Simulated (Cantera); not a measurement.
Charge: 1 mol SrF2, 0.16 mol H2, at 750 Torr.

Equilibrium computed with Cantera from the NASA thermochemical tables; the gas is ideal and each condensed phase is pure. Candidate condensed phases: Sr, SrF2; 14 gas species. The numbers say what is thermodynamically allowed, not how fast it happens.

x: gas mole fraction; n: condensed amount in mol.

```
T (K)   x H2    x SrF2      x HF     x SrF  n SrF2(s)  n SrF2(l)
-----  -----  --------  --------  --------  ---------  ---------
1075    1.00  2.60e-12   3.29e-9  1.11e-10       1.00          0
1175    1.00  1.60e-10   4.40e-8   3.25e-9       1.00          0
1275   1.000       [?]       [?]       [?]       1.00          0
1375   1.000   9.04e-8   2.53e-6   5.75e-7       1.00          0
1475   1.000   1.06e-6   1.28e-5   4.22e-6      1.000          0
1575   1.000       [?]       [?]       [?]      1.000          0
1675   1.000   5.42e-5  0.000182   9.85e-5      1.000          0
1775   0.998  0.000257  0.000545  0.000341          0      1.000
1875   0.996  0.000939   0.00140  0.000965          0      1.000
1975   0.990   0.00296   0.00327   0.00242          0      0.999
2075   0.976   0.00827   0.00702   0.00549          0      0.998
```

Q: Complete the blanks.

A: 
- 1275, x SrF2: 4.97e-9
- 1275, x HF: 3.91e-7
- 1275, x SrF: 5.42e-8
- 1575, x SrF2: 8.77e-6
- 1575, x HF: 5.24e-5
- 1575, x SrF: 2.30e-5
